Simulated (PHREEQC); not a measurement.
PHREEQC input (ion-association model, phreeqc.dat):

```
SOLUTION 1
  temp 86
  units mmol/kgw
  pH 7 charge
  Cl 1
  S(6) 0.26
  Fe(2) 0.26
END
```

Output (species under 1e-12 mol/kgw left out):

```
Initial solution 1.

-----------------------------Solution composition------------------------------

	Elements           Molality       Moles

	Cl                1.000e-03   1.000e-03
	Fe(2)             2.600e-04   2.600e-04
	S(6)              2.600e-04   2.600e-04

----------------------------Description of solution----------------------------

                                       pH  =   3.051      Charge balance
                                       pe  =   4.000
    Specific Conductance (µS/cm,  86°C)  = 1198
                        Density (g/cm³)  =   0.96801
                               Volume (L)  =   1.03312
                        Activity of water  =   1.000
                 Ionic strength (mol/kgw)  =   1.856e-03
                       Mass of water (kg)  =   1.000e+00
                 Total alkalinity (eq/kg)  =  -1.000e-03
                       Temperature (°C)  =  86.00
                  Electrical balance (eq)  =   1.626e-19
 Percent error, 100*(Cat-|An|)/(Cat+|An|)  =   0.00
                               Iterations  =   7
                                  Total H  = 1.110134e+02
                                  Total O  = 5.550726e+01

----------------------------Distribution of species----------------------------

                                               Log       Log       Log    mole V
   Species          Molality    Activity  Molality  Activity     Gamma  cm³/mol

   H+              9.347e-04   8.884e-04    -3.029    -3.051    -0.022      0.00
   OH-             3.971e-10   3.760e-10    -9.401    -9.425    -0.024     -4.95
   H2O             5.551e+01   1.000e+00     1.744    -0.000     0.000     18.61
Cl            1.000e-03
   Cl-             9.997e-04   9.467e-04    -3.000    -3.024    -0.024     17.07
   FeCl+           2.753e-07   2.607e-07    -6.560    -6.584    -0.024     (0)
Fe(2)         2.600e-04
   Fe+2            2.464e-04   1.995e-04    -3.608    -3.700    -0.092    -20.37
   FeSO4           1.312e-05   1.312e-05    -4.882    -4.882     0.000    -15.15
   FeCl+           2.753e-07   2.607e-07    -6.560    -6.584    -0.024     (0)
   FeHSO4+         1.562e-07   1.479e-07    -6.806    -6.830    -0.024     (0)
   FeOH+           3.295e-09   3.123e-09    -8.482    -8.505    -0.023     (0)
S(6)          2.600e-04
   SO4-2           1.816e-04   1.466e-04    -3.741    -3.834    -0.093     14.49
   HSO4-           6.512e-05   6.168e-05    -4.186    -4.210    -0.024     41.17
   FeSO4           1.312e-05   1.312e-05    -4.882    -4.882     0.000    -15.15
   FeHSO4+         1.562e-07   1.479e-07    -6.806    -6.830    -0.024     (0)

------------------------------Saturation indices-------------------------------

  Phase               SI** log IAP   log K(359 K,   1 atm)

  H2(g)           -14.35    -17.47   -3.12  H2
  H2O(g)           -0.23     -0.00    0.23  H2O
  Melanterite      -5.82     -7.53   -1.71  FeSO4:7H2O
  O2(g)           -37.98    -41.09   -3.11  O2

**For a gas, SI = log10(fugacity). Fugacity = pressure * phi / 1 atm.
  For ideal gases, phi = 1.
```

No solid was allowed to form. Away from 25 °C the constants follow the database's enthalpies or fits; those with neither stay at their 25 °C values. Rows of some solids may be left out of the saturation table. The pe isn't typed and stays at its default of 4, so the indices of metals, sulfur and redox gases mean little. Solids whose constants lack an enthalpy keep their 25 °C log K in the table.
